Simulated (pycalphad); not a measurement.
**Effect of Si content in Al-Si-Mn**

Computed with pycalphad from the COST 507 light-alloy database (1999), at 1 atm. The data set is of 1999 and partly superseded. Amounts are mole fractions of atoms.

| alloy | liquidus (°C) | first solid | solidus (°C) | phases at 302 °C |
|---|---|---|---|---|
| Al-0.4938Si-26.96Mn (wt.%) | 945 | AL11MN4 | 694 | AL6MN 0.86, ALMNSI_BETA 0.11, ALMNSI_ALPHA 0.03 |
| Al-0.6554Si-26.96Mn (wt.%) | 943 | AL11MN4 | 664 | AL6MN 0.82, ALMNSI_BETA 0.09, ALMNSI_ALPHA 0.09 |
| Al-0.9785Si-26.96Mn (wt.%) | 939 | AL11MN4 | 664 | AL6MN 0.74, ALMNSI_ALPHA 0.21, ALMNSI_BETA 0.05 |
| Al-2.62Si-26.94Mn (wt.%) | 935 | ALMNSI_BETA | 654 | ALMNSI_ALPHA 0.66, AL6MN 0.19, AL12MN 0.15 |

Database names, with the compositions (at.%) that they take in these runs: ALMNSI_BETA: Al 72 Mn 23 Si 4; AL6MN: Al 86 Mn 14; ALMNSI_ALPHA: Al 76-78 Mn 17 Si 4-7; AL12MN: Al 92 Mn 8.
